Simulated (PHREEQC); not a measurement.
Part of a PHREEQC output (ion-association model, phreeqc.dat) (species under 1e-09 mol/kgw left out):

```
Initial solution 1.

-----------------------------Solution composition------------------------------

	Elements           Molality       Moles

	Al                2.400e-02   2.400e-02
	Cl                1.020e-01   1.020e-01
	Cu(2)             5.100e-02   5.100e-02
	N(5)              1.700e-03   1.700e-03
	Na                8.900e-04   8.900e-04
	S(6)              3.600e-02   3.600e-02

----------------------------Description of solution----------------------------

                                       pH  =   3.278      Charge balance
                                       pe  =   4.000
    Specific Conductance (µS/cm,  25°C)  = 10773
                        Density (g/cm³)  =   1.00729
                               Volume (L)  =   1.00377
                        Activity of water  =   0.997
                 Ionic strength (mol/kgw)  =   1.976e-01
                       Mass of water (kg)  =   1.000e+00
                 Total alkalinity (eq/kg)  =  -8.100e-04
                       Temperature (°C)  =  25.00
                  Electrical balance (eq)  =   9.325e-12
 Percent error, 100*(Cat-|An|)/(Cat+|An|)  =   0.00
                               Iterations  =  12
                                  Total H  = 1.110134e+02
                                  Total O  = 5.565538e+01

----------------------------Distribution of species----------------------------

                                               Log       Log       Log    mole V
   Species          Molality    Activity  Molality  Activity     Gamma  cm³/mol

   H+              6.602e-04   5.269e-04    -3.180    -3.278    -0.098      0.00
   H2O             5.551e+01   9.968e-01     1.744    -0.001     0.000     18.07
Al            2.400e-02
   AlSO4+          1.440e-02   1.051e-02    -1.842    -1.978    -0.137     (0)
   Al+3            8.114e-03   1.065e-03    -2.091    -2.972    -0.882    -40.83
   Al(SO4)2-       1.420e-03   1.037e-03    -2.848    -2.984    -0.137     (0)
   AlOH+2          6.435e-05   2.002e-05    -4.191    -4.698    -0.507    -26.94
   AlHSO4+2        1.577e-06   4.909e-07    -5.802    -6.309    -0.507     (0)
   Al(OH)2+        3.975e-07   2.969e-07    -6.401    -6.527    -0.127     (0)
Cl            1.020e-01
   Cl-             9.839e-02   7.049e-02    -1.007    -1.152    -0.145     18.46
   CuCl+           3.430e-03   2.467e-03    -2.465    -2.608    -0.143      1.13
   CuCl2           8.924e-05   9.339e-05    -4.049    -4.030     0.020     31.02
   CuCl3-          3.248e-08   2.336e-08    -7.488    -7.632    -0.143     (0)
Cu(2)         5.100e-02
   Cu+2            3.957e-02   1.300e-02    -1.403    -1.886    -0.483    -25.76
   CuSO4           7.912e-03   8.280e-03    -2.102    -2.082     0.020     13.09
   CuCl+           3.430e-03   2.467e-03    -2.465    -2.608    -0.143      1.13
   CuCl2           8.924e-05   9.339e-05    -4.049    -4.030     0.020     31.02
   CuOH+           3.420e-07   2.460e-07    -6.466    -6.609    -0.143     (0)
   Cu2(OH)2+2      8.506e-08   2.648e-08    -7.070    -7.577    -0.507     (0)
   CuCl3-          3.248e-08   2.336e-08    -7.488    -7.632    -0.143     (0)
N(5)          1.700e-03
   NO3-            1.700e-03   1.183e-03    -2.770    -2.927    -0.158     29.90
Na            8.900e-04
   Na+             8.763e-04   6.558e-04    -3.057    -3.183    -0.126     -0.94
   NaSO4-          1.373e-05   1.025e-05    -4.862    -4.989    -0.127     17.53
S(6)          3.600e-02
   AlSO4+          1.440e-02   1.051e-02    -1.842    -1.978    -0.137     (0)
   SO4-2           1.062e-02   3.119e-03    -1.974    -2.506    -0.532     16.07
   CuSO4           7.912e-03   8.280e-03    -2.102    -2.082     0.020     13.09
   Al(SO4)2-       1.420e-03   1.037e-03    -2.848    -2.984    -0.137     (0)
   HSO4-           2.139e-04   1.598e-04    -3.670    -3.797    -0.127     40.65
   NaSO4-          1.373e-05   1.025e-05    -4.862    -4.989    -0.127     17.53
   AlHSO4+2        1.577e-06   4.909e-07    -5.802    -6.309    -0.507     (0)

------------------------------Saturation indices-------------------------------

  Phase               SI** log IAP   log K(298 K,   1 atm)

  Al(OH)3(a)       -3.94      6.86   10.80  Al(OH)3
  Gibbsite         -1.25      6.86    8.11  Al(OH)3
  H2(g)           -14.61    -17.71   -3.10  H2
  H2O(g)           -1.50     -0.00    1.50  H2O
  Halite           -5.91     -4.34    1.57  NaCl
  O2(g)           -54.08    -56.97   -2.89  O2

**For a gas, SI = log10(fugacity). Fugacity = pressure * phi / 1 atm.
  For ideal gases, phi = 1.
```

### Question
What share of the Cl does its main species hold, and what mean charge does dissolved Cl carry?

### Answer
Cl- holds 96 % of the Cl; over all its species the charge per Cl is -0.93.

This is a speciation only: nothing precipitates in the calculation. Rows of some solids may be left out of the saturation table. The pe isn't typed and stays at its default of 4, so the indices of metals, sulfur and redox gases mean little. The printed conductance leaves out ions that have no diffusion coefficient in the database.
